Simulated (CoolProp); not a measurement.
The fluid at 377.49 K and 2.09 MPa (stagnation) flows isentropically through a choked orifice. The same conditions are run with several fluids, on thermodynamics alone (safety and materials aside).

The numbers come from the reference Helmholtz-energy equation of state of each fluid (chlorine: Thol 2021; R1234yf: Lemmon 2022; hydrogen sulfide: Lemmon 2006; sulfur hexafluoride: Guder 2009; dry air: Lemmon 2000) in CoolProp. Blends and air are pseudo-pure fits.

```
fluid                throat to inlet pressure ratio  mass flux (kg/(m² s))  throat temperature (K)
-------------------  ------------------------------  ---------------------  ----------------------
chlorine                                          …                   7110                   324.1
R1234yf                                       0.615                      …                       …
hydrogen sulfide                                  …                      …                   324.4
sulfur hexafluoride                               …                      …                       …
dry air                                       0.526                   4360                   313.9
```

Question: Fill in the missing entries.

Answer: 
- chlorine, throat to inlet pressure ratio: 0.546
- R1234yf, mass flux (kg/(m² s)): 8500
- R1234yf, throat temperature (K): 359.1
- hydrogen sulfide, throat to inlet pressure ratio: 0.545
- hydrogen sulfide, mass flux (kg/(m² s)): 4790
- sulfur hexafluoride, throat to inlet pressure ratio: 0.599
- sulfur hexafluoride, mass flux (kg/(m² s)): 9230
- sulfur hexafluoride, throat temperature (K): 360.6
